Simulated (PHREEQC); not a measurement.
PHREEQC input (ion-association model, phreeqc.dat):

```
SOLUTION 1
  temp 14
  units mmol/kgw
  pH 7 charge
  S(6) 11
  Mg 11
  P 0.9
END
```

Output:

```
Initial solution 1.

-----------------------------Solution composition------------------------------

	Elements           Molality       Moles

	Mg                1.100e-02   1.100e-02
	P                 9.000e-04   9.000e-04
	S(6)              1.100e-02   1.100e-02

----------------------------Description of solution----------------------------

                                       pH  =   3.250      Charge balance
                                       pe  =   4.000
    Specific Conductance (µS/cm,  14°C)  = 1439
                        Density (g/cm³)  =   1.00067
                               Volume (L)  =   1.00075
                        Activity of water  =   1.000
                 Ionic strength (mol/kgw)  =   3.215e-02
                       Mass of water (kg)  =   1.000e+00
                 Total alkalinity (eq/kg)  =  -9.000e-04
                       Temperature (°C)  =  14.00
                  Electrical balance (eq)  =   3.325e-13
 Percent error, 100*(Cat-|An|)/(Cat+|An|)  =   0.00
                               Iterations  =  10
                                  Total H  = 1.110151e+02
                                  Total O  = 5.555382e+01

----------------------------Distribution of species----------------------------

                                               Log       Log       Log    mole V
   Species          Molality    Activity  Molality  Activity     Gamma  cm³/mol

   H+              6.440e-04   5.625e-04    -3.191    -3.250    -0.059      0.00
   OH-             8.793e-12   7.406e-12   -11.056   -11.130    -0.075     -4.54
   H2O             5.551e+01   9.997e-01     1.744    -0.000     0.000     18.03
H(0)          4.982e-18
   H2              2.491e-18   2.510e-18   -17.604   -17.600     0.003     28.62
Mg            1.100e-02
   Mg+2            7.885e-03   4.281e-03    -2.103    -2.368    -0.265    -21.03
   MgSO4           3.029e-03   3.052e-03    -2.519    -2.515     0.003      5.34
   MgH2PO4+        8.585e-05   7.337e-05    -4.066    -4.134    -0.068     (0)
   MgHPO4          1.727e-07   1.740e-07    -6.763    -6.760     0.003     (0)
   MgOH+           1.144e-11   9.848e-12   -10.942   -11.007    -0.065     (0)
   MgPO4-          6.887e-13   5.886e-13   -12.162   -12.230    -0.068     (0)
O(0)          0.000e+00
   O2              0.000e+00   0.000e+00   -60.869   -60.865     0.003     29.40
P             9.000e-04
   H2PO4-          7.668e-04   6.554e-04    -3.115    -3.184    -0.068     33.60
   MgH2PO4+        8.585e-05   7.337e-05    -4.066    -4.134    -0.068     (0)
   H3PO4           4.701e-05   4.736e-05    -4.328    -4.325     0.003     46.70
   MgHPO4          1.727e-07   1.740e-07    -6.763    -6.760     0.003     (0)
   HPO4-2          1.287e-07   6.785e-08    -6.891    -7.168    -0.278      7.47
   MgPO4-          6.887e-13   5.886e-13   -12.162   -12.230    -0.068     (0)
   PO4-3           1.955e-16   4.329e-17   -15.709   -16.364    -0.655    -21.24
S(6)          1.100e-02
   SO4-2           7.761e-03   4.081e-03    -2.110    -2.389    -0.279     13.18
   MgSO4           3.029e-03   3.052e-03    -2.519    -2.515     0.003      5.34
   HSO4-           2.093e-04   1.776e-04    -3.679    -3.751    -0.071     39.48

------------------------------Saturation indices-------------------------------

  Phase               SI** log IAP   log K(287 K,   1 atm)

  H2(g)           -14.53    -17.60   -3.07  H2
  H2O(g)           -1.80     -0.00    1.80  H2O
  O2(g)           -58.06    -60.87   -2.80  O2

**For a gas, SI = log10(fugacity). Fugacity = pressure * phi / 1 atm.
  For ideal gases, phi = 1.
```

This is a speciation only: nothing precipitates in the calculation. Away from 25 °C the constants follow the database's enthalpies or fits; those with neither stay at their 25 °C values. Rows of some solids may be left out of the saturation table. The pe isn't typed and stays at its default of 4, so the indices of metals, sulfur and redox gases mean little. Solids whose constants lack an enthalpy keep their 25 °C log K in the table.
